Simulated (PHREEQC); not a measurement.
PHREEQC input (ion-association model, wateq4f.dat):

```
SOLUTION 1
  temp 25
  units mg/L
  pH 3.64
  pe 8.7
  Na 227
  K 224
  Ca 84.5
  Mg 42.9
  Cl 84.8
  S(6) 806 as SO4
  Fe(3) 3.09
  F 2.26
  Zn 0.351
  Ba 2.75
END
```

Output (species under 1e-10 mol/kgw left out):

```
Initial solution 1.

-----------------------------Solution composition------------------------------

	Elements           Molality       Moles

	Ba                2.005e-05   2.005e-05
	Ca                2.111e-03   2.111e-03
	Cl                2.395e-03   2.395e-03
	F                 1.191e-04   1.191e-04
	Fe(3)             5.541e-05   5.541e-05
	K                 5.737e-03   5.737e-03
	Mg                1.767e-03   1.767e-03
	Na                9.889e-03   9.889e-03
	S(6)              8.403e-03   8.403e-03
	Zn                5.377e-06   5.377e-06

----------------------------Description of solution----------------------------

                                       pH  =   3.640
                                       pe  =   8.700
                        Activity of water  =   1.000
                 Ionic strength (mol/kgw)  =   2.835e-02
                       Mass of water (kg)  =   1.000e+00
                 Total alkalinity (eq/kg)  =  -4.627e-04
                       Temperature (°C)  =  25.00
                  Electrical balance (eq)  =   4.632e-03
 Percent error, 100*(Cat-|An|)/(Cat+|An|)  =  12.33
                               Iterations  =  12
                                  Total H  = 1.110128e+02
                                  Total O  = 5.553985e+01

----------------------------Distribution of species----------------------------

                                               Log       Log       Log    mole V
   Species          Molality    Activity  Molality  Activity     Gamma  cm³/mol

   H+              2.614e-04   2.291e-04    -3.583    -3.640    -0.057      0.00
   H2O             5.551e+01   9.995e-01     1.744    -0.000     0.000     18.07
Ba            2.005e-05
   Ba+2            1.013e-05   5.453e-06    -4.994    -5.263    -0.269     (0)
   BaSO4           9.921e-06   9.986e-06    -5.003    -5.001     0.003     (0)
Ca            2.111e-03
   Ca+2            1.514e-03   8.234e-04    -2.820    -3.084    -0.264     (0)
   CaSO4           5.964e-04   6.003e-04    -3.224    -3.222     0.003     (0)
   CaHSO4+         9.448e-07   8.057e-07    -6.025    -6.094    -0.069     (0)
   CaF+            3.451e-07   2.966e-07    -6.462    -6.528    -0.066     (0)
Cl            2.395e-03
   Cl-             2.395e-03   2.032e-03    -2.621    -2.692    -0.072     (0)
   FeCl+2          1.546e-08   8.321e-09    -7.811    -8.080    -0.269     (0)
   ZnCl+           1.272e-08   1.082e-08    -7.895    -7.966    -0.070     (0)
F             1.191e-04
   F-              4.880e-05   4.135e-05    -4.312    -4.383    -0.072     (0)
   FeF2+           1.708e-05   1.463e-05    -4.767    -4.835    -0.067     (0)
   FeF+2           1.652e-05   8.888e-06    -4.782    -5.051    -0.269     (0)
   HF              1.412e-05   1.421e-05    -4.850    -4.847     0.003     (0)
   MgF+            2.123e-06   1.812e-06    -5.673    -5.742    -0.069     (0)
   FeF3            9.528e-07   9.590e-07    -6.021    -6.018     0.003     (0)
   CaF+            3.451e-07   2.966e-07    -6.462    -6.528    -0.066     (0)
   NaF             1.962e-07   1.975e-07    -6.707    -6.704     0.003     (0)
   HF2-            2.660e-09   2.254e-09    -8.575    -8.647    -0.072     (0)
   ZnF+            1.356e-09   1.156e-09    -8.868    -8.937    -0.069     (0)
   H2F2            5.226e-10   5.260e-10    -9.282    -9.279     0.003     (0)
Fe(3)         5.541e-05
   FeF2+           1.708e-05   1.463e-05    -4.767    -4.835    -0.067     (0)
   FeF+2           1.652e-05   8.888e-06    -4.782    -5.051    -0.269     (0)
   FeOH+2          7.099e-06   3.820e-06    -5.149    -5.418    -0.269     (0)
   Fe(OH)2+        6.427e-06   5.519e-06    -5.192    -5.258    -0.066     (0)
   FeSO4+          6.344e-06   5.433e-06    -5.198    -5.265    -0.067     (0)
   FeF3            9.528e-07   9.590e-07    -6.021    -6.018     0.003     (0)
   Fe(SO4)2-       5.093e-07   4.343e-07    -6.293    -6.362    -0.069     (0)
   Fe+3            4.450e-07   1.356e-07    -6.352    -6.868    -0.516     (0)
   FeCl+2          1.546e-08   8.321e-09    -7.811    -8.080    -0.269     (0)
   FeHSO4+2        6.302e-09   3.333e-09    -8.201    -8.477    -0.277     (0)
   Fe2(OH)2+4      5.021e-09   3.928e-10    -8.299    -9.406    -1.107     (0)
   Fe(OH)3         3.082e-09   3.102e-09    -8.511    -8.508     0.003     (0)
K             5.737e-03
   K+              5.595e-03   4.746e-03    -2.252    -2.324    -0.072     (0)
   KSO4-           1.419e-04   1.218e-04    -3.848    -3.914    -0.066     (0)
Mg            1.767e-03
   Mg+2            1.201e-03   6.633e-04    -2.921    -3.178    -0.258     (0)
   MgSO4           5.644e-04   5.681e-04    -3.248    -3.246     0.003     (0)
   MgF+            2.123e-06   1.812e-06    -5.673    -5.742    -0.069     (0)
Na            9.889e-03
   Na+             9.711e-03   8.300e-03    -2.013    -2.081    -0.068     (0)
   NaSO4-          1.770e-04   1.520e-04    -3.752    -3.818    -0.066     (0)
   NaF             1.962e-07   1.975e-07    -6.707    -6.704     0.003     (0)
S(6)          8.403e-03
   SO4-2           6.807e-03   3.654e-03    -2.167    -2.437    -0.270     (0)
   CaSO4           5.964e-04   6.003e-04    -3.224    -3.222     0.003     (0)
   MgSO4           5.644e-04   5.681e-04    -3.248    -3.246     0.003     (0)
   NaSO4-          1.770e-04   1.520e-04    -3.752    -3.818    -0.066     (0)
   KSO4-           1.419e-04   1.218e-04    -3.848    -3.914    -0.066     (0)
   HSO4-           9.535e-05   8.138e-05    -4.021    -4.089    -0.069     (0)
   BaSO4           9.921e-06   9.986e-06    -5.003    -5.001     0.003     (0)
   FeSO4+          6.344e-06   5.433e-06    -5.198    -5.265    -0.067     (0)
   ZnSO4           1.684e-06   1.695e-06    -5.774    -5.771     0.003     (0)
   CaHSO4+         9.448e-07   8.057e-07    -6.025    -6.094    -0.069     (0)
   Fe(SO4)2-       5.093e-07   4.343e-07    -6.293    -6.362    -0.069     (0)
   Zn(SO4)2-2      9.520e-08   5.035e-08    -7.021    -7.298    -0.277     (0)
   FeHSO4+2        6.302e-09   3.333e-09    -8.201    -8.477    -0.277     (0)
Zn            5.377e-06
   Zn+2            3.584e-06   1.979e-06    -5.446    -5.704    -0.258     (0)
   ZnSO4           1.684e-06   1.695e-06    -5.774    -5.771     0.003     (0)
   Zn(SO4)2-2      9.520e-08   5.035e-08    -7.021    -7.298    -0.277     (0)
   ZnCl+           1.272e-08   1.082e-08    -7.895    -7.966    -0.070     (0)
   ZnF+            1.356e-09   1.156e-09    -8.868    -8.937    -0.069     (0)

------------------------------Saturation indices-------------------------------

  Phase               SI** log IAP   log K(298 K,   1 atm)

  BaF2             -8.27    -14.03   -5.76  BaF2
  Barite            2.27     -7.70   -9.97  BaSO4
  Bianchite        -6.38     -8.14   -1.76  ZnSO4:6H2O
  Brucite         -12.74      4.10   16.84  Mg(OH)2
  Epsomite         -3.48     -5.62   -2.14  MgSO4:7H2O
  Fe(OH)2.7Cl.3     5.19      2.15   -3.04  Fe(OH)2.7Cl0.3
  Fe(OH)3(a)       -0.84      4.05    4.89  Fe(OH)3
  Fluorite         -1.25    -11.85  -10.60  CaF2
  Goethite          5.05      4.05   -1.00  FeOOH
  Goslarite        -6.18     -8.14   -1.96  ZnSO4:7H2O
  Gypsum           -0.94     -5.52   -4.58  CaSO4:2H2O
  H2(g)           -24.68    -27.83   -3.15  H2
  H2O(g)           -1.51     -0.00    1.51  H2O
  Halite           -6.36     -4.77    1.58  NaCl
  Hematite         12.11      8.10   -4.01  Fe2O3
  Jarosite(ss)      3.61     -6.22   -9.83  (K0.77Na0.03H0.2)Fe3(SO4)2(OH)6
  Jarosite-K        3.25     -5.96   -9.21  KFe3(SO4)2(OH)6
  Jarosite-Na      -0.44     -5.72   -5.28  NaFe3(SO4)2(OH)6
  JarositeH        -1.89     -7.28   -5.39  (H3O)Fe3(SO4)2(OH)6
  Maghemite         1.72      8.10    6.39  Fe2O3
  Mirabilite       -5.49     -6.60   -1.11  Na2SO4:10H2O
  O2(g)           -33.83    -36.72   -2.89  O2
  Portlandite     -18.60      4.20   22.80  Ca(OH)2
  Thenardite       -6.42     -6.60   -0.18  Na2SO4
  Zincite(c)       -9.56      1.58   11.14  ZnO
  Zincosite       -11.15     -8.14    3.01  ZnSO4
  Zn(OH)2-a       -10.87      1.58   12.45  Zn(OH)2
  Zn(OH)2-b       -10.17      1.58   11.75  Zn(OH)2
  Zn(OH)2-c       -10.62      1.58   12.20  Zn(OH)2
  Zn(OH)2-e        -9.92      1.58   11.50  Zn(OH)2
  Zn(OH)2-g       -10.13      1.58   11.71  Zn(OH)2
  Zn2(OH)2SO4     -14.06     -6.56    7.50  Zn2(OH)2SO4
  Zn2(OH)3Cl      -18.38     -3.18   15.20  Zn2(OH)3Cl
  Zn3O(SO4)2      -33.73    -14.71   19.02  ZnO:2ZnSO4
  Zn4(OH)6SO4     -31.81     -3.41   28.40  Zn4(OH)6SO4
  Zn5(OH)8Cl2     -43.28     -4.78   38.50  Zn5(OH)8Cl2
  ZnCl2           -18.12    -11.09    7.03  ZnCl2
  ZnF2            -12.95    -14.47   -1.52  ZnF2
  ZnMetal         -48.86    -23.10   25.76  Zn
  ZnO(a)           -9.73      1.58   11.31  ZnO
  ZnSO4:H2O        -7.57     -8.14   -0.57  ZnSO4:H2O

**For a gas, SI = log10(fugacity). Fugacity = pressure * phi / 1 atm.
  For ideal gases, phi = 1.
```

No solid was allowed to form. Saturation is exceeded, for instance for Barite, Jarosite-K; the values hold only as long as no solid forms. Complexes and solids missing from the database can't appear. Fluoro complexes past AlF4- and FeF3 are missing from the database. Rows of some solids may be left out of the saturation table.
